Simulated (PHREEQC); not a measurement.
PHREEQC input (ion-association model, wateq4f.dat):

```
SOLUTION 1
  temp 60
  units mol/kgw
  pH 7 charge
  N(5) 0.44
  Mg 0.22
  S(6) 0.0043
  Ag 0.0086
END
```

Output (species under 1e-08 mol/kgw left out):

```
Initial solution 1.

-----------------------------Solution composition------------------------------

	Elements           Molality       Moles

	Ag                8.600e-03   8.600e-03
	Mg                2.200e-01   2.200e-01
	N(5)              4.400e-01   4.400e-01
	S(6)              4.300e-03   4.300e-03

----------------------------Description of solution----------------------------

                                       pH  =   5.715      Charge balance
                                       pe  =   4.000
                        Activity of water  =   0.989
                 Ionic strength (mol/kgw)  =   6.583e-01
                       Mass of water (kg)  =   1.000e+00
                 Total alkalinity (eq/kg)  =   2.118e-18
                       Temperature (°C)  =  60.00
                  Electrical balance (eq)  =  -4.583e-14
 Percent error, 100*(Cat-|An|)/(Cat+|An|)  =  -0.00
                               Iterations  =   7
                                  Total H  = 1.110124e+02
                                  Total O  = 5.684342e+01

----------------------------Distribution of species----------------------------

                                               Log       Log       Log    mole V
   Species          Molality    Activity  Molality  Activity     Gamma  cm³/mol

   H+              2.591e-06   1.927e-06    -5.587    -5.715    -0.129      0.00
   OH-             8.037e-08   4.764e-08    -7.095    -7.322    -0.227     (0)
   H2O             5.551e+01   9.886e-01     1.744    -0.005     0.000     18.32
Ag            8.600e-03
   Ag+             7.934e-03   5.791e-03    -2.101    -2.237    -0.137     (0)
   AgNO3           6.391e-04   7.438e-04    -3.194    -3.129     0.066     (0)
   AgSO4-          2.711e-05   1.979e-05    -4.567    -4.704    -0.137     (0)
Mg            2.200e-01
   Mg+2            2.165e-01   5.707e-02    -0.664    -1.244    -0.579     (0)
   MgSO4           3.466e-03   4.033e-03    -2.460    -2.394     0.066     (0)
   MgOH+           2.602e-06   1.799e-06    -5.585    -5.745    -0.160     (0)
N(5)          4.400e-01
   NO3-            4.394e-01   2.504e-01    -0.357    -0.601    -0.244     (0)
   AgNO3           6.391e-04   7.438e-04    -3.194    -3.129     0.066     (0)
S(6)          4.300e-03
   MgSO4           3.466e-03   4.033e-03    -2.460    -2.394     0.066     (0)
   SO4-2           8.071e-04   1.345e-04    -3.093    -3.871    -0.778     (0)
   AgSO4-          2.711e-05   1.979e-05    -4.567    -4.704    -0.137     (0)
   HSO4-           9.392e-08   5.934e-08    -7.027    -7.227    -0.199     (0)

------------------------------Saturation indices-------------------------------

  Phase               SI** log IAP   log K(333 K,   1 atm)

  Ag2O             -4.83      6.95   11.78  Ag2O
  AgMetal           5.33     -6.24  -11.57  Ag
  Brucite          -4.58     10.18   14.75  Mg(OH)2
  Epsomite         -3.23     -5.15   -1.92  MgSO4:7H2O
  H2(g)           -19.43    -22.72   -3.29  H2
  H2O(g)           -0.70     -0.00    0.70  H2O
  O2(g)           -33.78    -36.85   -3.06  O2

**For a gas, SI = log10(fugacity). Fugacity = pressure * phi / 1 atm.
  For ideal gases, phi = 1.
```

Precipitation was switched off in this run. Constants without temperature data keep their 25 °C values here. Rows of some solids may be left out of the saturation table. The pe isn't typed and stays at its default of 4, so the indices of metals, sulfur and redox gases mean little. Solids whose constants lack an enthalpy keep their 25 °C log K in the table.
